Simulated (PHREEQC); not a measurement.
A made-up water analysis in mg/kgw, 25 °C, pH 2.09, pe 11.1: Na 239; K 37.2; Ca 218; Mg 123; Cl 402; S(6) as SO4 1960; Fe(3) 67.5; O(0) (dissolved oxygen) 4.05.

Na is adjusted to close the charge balance.
Valence states are taken as typed.

Equilibrium calculation in PHREEQC: ion-association model, phreeqc.dat.

Q: Give the saturation index SI = log(IAP/K) of Jarosite-K (KFe3(SO4)2(OH)6), Goethite (FeOOH), before anything precipitates. Which could form?

A: Jarosite-K -0.49; Goethite +2.44. Supersaturated: Goethite. (pH 2.09.)
